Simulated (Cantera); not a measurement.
## Reactions in the system N-O-V

Standard-state values (1 bar) from the NASA 1993 polynomials, evaluated with Cantera. Values are per mole of reaction as written; species without (g) are pure solids or liquids, kept so even where they would boil at 1 bar. VO: taken at fixed stoichiometry.

4 VO + 2 NO(g) → N₂(g) + 2 V₂O₃

```tsv
T (K)	ΔH° (kJ)	ΔS° (J/K)	ΔG° (kJ)	log10 K	condensed phases
300	-893.0	-189.8	-836.0	145.57	VO(s), V₂O₃(s)
2300	-1095.8	-284.9	-440.6	10.01	VO(l), V₂O₃(s)
2400	-857.2	-182.9	-418.2	9.10	VO(l), V₂O₃(l)
2500	-854.7	-181.9	-400.0	8.36	VO(l), V₂O₃(l)
2600	-852.2	-180.9	-381.8	7.67	VO(l), V₂O₃(l)
2700	-849.7	-180.0	-363.8	7.04	VO(l), V₂O₃(l)
2800	-847.2	-179.1	-345.8	6.45	VO(l), V₂O₃(l)
```

3 V₂O₅ → 6 V + 5 O₃(g)

```csv
T (K),ΔH° (kJ),ΔS° (J/K),ΔG° (kJ),log10 K,condensed phases
300,5360.7,976.6,5067.7,-882.36,"V₂O₅(s), V(s)"
2300,5196.3,693.2,3602.0,-81.80,"V₂O₅(l), V(l)"
2400,5205.2,697.0,3532.5,-76.88,"V₂O₅(l), V(l)"
2500,5215.3,701.1,3462.6,-72.35,"V₂O₅(l), V(l)"
2600,5226.5,705.4,3392.3,-68.15,"V₂O₅(l), V(l)"
2700,5238.7,710.1,3321.5,-64.26,"V₂O₅(l), V(l)"
2800,5251.9,714.9,3250.3,-60.63,"V₂O₅(l), V(l)"
```

2 V + 4 N₂O(g) → 4 N₂(g) + V₂O₄

```tsv
T (K)	ΔH° (kJ)	ΔS° (J/K)	ΔG° (kJ)	log10 K	condensed phases
300	-1753.5	-67.8	-1733.2	301.77	V(s), V₂O₄(s)
2300	-1646.5	35.7	-1728.6	39.26	V(l), V₂O₄(l)
2400	-1644.7	36.5	-1732.2	37.70	V(l), V₂O₄(l)
2500	-1642.9	37.2	-1735.9	36.27	V(l), V₂O₄(l)
2600	-1641.1	37.9	-1739.7	34.95	V(l), V₂O₄(l)
2700	-1639.4	38.6	-1743.5	33.73	V(l), V₂O₄(l)
2800	-1637.7	39.2	-1747.4	32.60	V(l), V₂O₄(l)
```
